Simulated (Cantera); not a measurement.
Cantera with NASA thermochemical tables; ideal gases at 1 bar, condensed phases pure. Values are per mole of reaction as written; species without (g) are pure solids or liquids, kept so even where they would boil at 1 bar.

### Question
Between 623 and 873 K, where is each reaction favourable under standard conditions?
- H2O2(g) + 8 CrN = 2 H(g) + 2 N2O(g) + 4 Cr2N

### Answer
- H2O2(g) + 8 CrN = 2 H(g) + 2 N2O(g) + 4 Cr2N: ΔG° is 929 kJ at 623 K and 833 kJ at 873 K; it stays positive (K < 1). ΔH° is 1169 kJ and ΔS° 385 J/K at 873 K.
